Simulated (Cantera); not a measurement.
Source: NASA polynomial tables (part measured, part estimated), evaluated in Cantera. Values are per mole of reaction as written; species without (g) are pure solids or liquids, kept so even where they would boil at 1 bar.

Problem. Between 300 and 800 K, where is each reaction favourable under standard conditions?
- H(g) + TiCl₃ ⇌ TiCl₂ + HCl(g)
- 3 H(g) + TiCl₃(g) ⇌ 3 HCl(g) + Ti
- 4 HCl(g) + Ti ⇌ TiCl₄(g) + 2 H₂(g)

Solution. 
- H(g) + TiCl₃ ⇌ TiCl₂ + HCl(g): ΔG° is -110 kJ at 300 K and -115 kJ at 800 K; it stays negative (K > 1). ΔH° is -112 kJ and ΔS° 4 J/K at 800 K.
- 3 H(g) + TiCl₃(g) ⇌ 3 HCl(g) + Ti: ΔG° is -371 kJ at 300 K and -328 kJ at 800 K; it stays negative (K > 1). ΔH° is -405 kJ and ΔS° -96 J/K at 800 K.
- 4 HCl(g) + Ti ⇌ TiCl₄(g) + 2 H₂(g): ΔG° is -345 kJ at 300 K and -269 kJ at 800 K; it stays negative (K > 1). ΔH° is -386 kJ and ΔS° -147 J/K at 800 K.
